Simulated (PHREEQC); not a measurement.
Predominance of Ca at 10 °C: total Ca 1e-05 mol/kgw, in an inert sodium salt; pH is set by adding NaOH or an inert acid, and the ionic strength runs from 0.0011 to 0.40 mol/kgw over the map. No CO2 enters from the air. The second axis is log10 of total P in mol/kgw; Ca is present as Ca, under 0.21 atm of O2. The run lets Portlandite, Hydroxyapatite precipitate or redissolve, and no other solid.  Each point names the form that holds most of the Ca.

The numbers come from PHREEQC with the ion-association model, wateq4f.dat.

```
log total P | pH from 2 to 12 in steps of 0.83
  -1.2 | AAAAAADDCCCCC
 -1.53 | AAAAAAADCCCCC
 -1.87 | AAAAAAAABBCCC
  -2.2 | AAAAAAAABBBCC
 -2.53 | AAAAAAAABBBBC
 -2.87 | AAAAAAAAABBBB
  -3.2 | AAAAAAAAABBBB
 -3.53 | AAAAAAAAABBBB
 -3.87 | AAAAAAAAABBBB
  -4.2 | AAAAAAAAABBBB
 -4.53 | AAAAAAAAAABBB
 -4.87 | AAAAAAAAAABBB
  -5.2 | AAAAAAAAAAABB
```

Key: A = Ca+2, B = Hydroxyapatite (solid), C = CaPO4-, D = CaHPO4 (aq).

Phases and species missing from the database can't appear, and slow reactions may keep a real system off this map. H3PO4, which wateq4f.dat lacks, is added to it with the constant of phreeqc.dat. Away from 25 °C the constants follow the database's enthalpies or fits; those with neither stay at their 25 °C values.
